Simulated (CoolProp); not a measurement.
A single-stage vapour-compression cycle with the fluid: evaporating at 291.15 K (dew point), condensing at 358.15 K (bubble point), superheat 5 K, subcooling 8 K, compressor efficiency 0.7, no pressure losses. The same conditions are run with several fluids, on thermodynamics alone (safety and materials aside).

Model: reference Helmholtz-energy equation of state of each fluid (isohexane: Lemmon 2006; R113: Marx 1992; R245fa: Akasaka 2015; R236FA: Pan 2012; isopentane: Lemmon 2006; R1234yf: Lemmon 2022), in CoolProp.

```json
[
 {"fluid": "isohexane", "cooling COP": "2.33", "pressure ratio": "10.00", "discharge temperature (K)": "358.1", "refrigerating effect (kJ/kg)": "221", "volumetric capacity (kJ/m³)": "165"},
 {"fluid": "R113", "cooling COP": "2.40", "pressure ratio": "8.94", "discharge temperature (K)": "363.6", "refrigerating effect (kJ/kg)": "101", "volumetric capacity (kJ/m³)": "264"},
 {"fluid": "R245fa", "cooling COP": "2.25", "pressure ratio": "…", "discharge temperature (K)": "366.1", "refrigerating effect (kJ/kg)": "118", "volumetric capacity (kJ/m³)": "765"},
 {"fluid": "R236FA", "cooling COP": "…", "pressure ratio": "6.54", "discharge temperature (K)": "360.4", "refrigerating effect (kJ/kg)": "…", "volumetric capacity (kJ/m³)": "…"},
 {"fluid": "isopentane", "cooling COP": "…", "pressure ratio": "7.24", "discharge temperature (K)": "358.2", "refrigerating effect (kJ/kg)": "217", "volumetric capacity (kJ/m³)": "468"},
 {"fluid": "R1234yf", "cooling COP": "1.67", "pressure ratio": "5.00", "discharge temperature (K)": "368.7", "refrigerating effect (kJ/kg)": "66.3", "volumetric capacity (kJ/m³)": "…"}
]
```

Problem. Complete the blanks.

Solution. 
- R245fa, pressure ratio: 7.84
- R236FA, cooling COP: 1.98
- R236FA, refrigerating effect (kJ/kg): 76.8
- R236FA, volumetric capacity (kJ/m³): 1090
- isopentane, cooling COP: 2.29
- R1234yf, volumetric capacity (kJ/m³): 1990

The compression ends wet for: isohexane; isopentane.
